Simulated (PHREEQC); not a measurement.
Predominance of Ag at 25 °C: total Ag 0.004 mol/kgw, in an inert sodium salt; pH is set by adding NaOH or an inert acid, and the ionic strength runs from 0.026 to 0.16 mol/kgw over the map. No CO2 enters from the air. The second axis is pe, inside the stability field of water, with full redox equilibrium. The run lets Ag2O, AgMetal precipitate or redissolve, and no other solid.  Each point names the form that holds most of the Ag.

All values are PHREEQC results (ion-association model, wateq4f.dat), not measurements.

At pe = 10, how does the predominant form change with pH (grid from 1 to 10, step 1)?

AgMetal (solid) at pH 1 to 9; Ag2O (solid) at pH 10.

At pe = 8, how does the predominant form change with pH (grid from 1 to 12, step 1)?

AgMetal (solid) at pH 1 to 11; Ag2O (solid) at pH 12.

Phases and species missing from the database can't appear, and slow reactions may keep a real system off this map.
